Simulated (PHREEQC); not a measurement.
KI is added in steps, without added water, to 1 kg of water holding 0.041 mol/kgw CaCl2, 4.2e-05 mol/kgw Na2HPO4 and 0.01 mol/kgw KCl, at 20 °C. Oxygen is held at 0.21 atm. The system is closed to CO2. The run lets Portlandite, Hydroxyapatite, Halite precipitate or redissolve, and no other solid.

Base run: PHREEQC, ion-association model, wateq4f.dat. Each further column changes one thing. The table gives Hydroxyapatite (mol).

```
KI added (mol)     base  Davies equation for every ion  Debye-Hückel limiting law  metal-ligand complexes left out
--------------  -------  -----------------------------  -------------------------  -------------------------------
0               4.93e-6                        4.94e-6                    4.43e-6                          5.72e-6
0.0175          4.92e-6                        4.92e-6                    4.28e-6                          5.69e-6
0.035           4.90e-6                        4.91e-6                    4.12e-6                          5.67e-6
0.0525          4.89e-6                        4.90e-6                        [?]                          5.64e-6
0.07            4.87e-6                        4.89e-6                    3.76e-6                          5.61e-6
0.0875          4.86e-6                        4.87e-6                    3.57e-6                          5.59e-6
0.105           4.84e-6                        4.87e-6                    3.37e-6                          5.57e-6
0.1225          4.83e-6                        4.86e-6                        [?]                          5.55e-6
0.14            4.81e-6                        4.85e-6                        [?]                          5.52e-6
```

Q: Fill in the missing entries.

A: 
- 0.0525, Debye-Hückel limiting law: 3.95e-6
- 0.1225, Debye-Hückel limiting law: 3.16e-6
- 0.14, Debye-Hückel limiting law: 2.95e-6

H3PO4, which wateq4f.dat lacks, is added to it with the constant of phreeqc.dat.
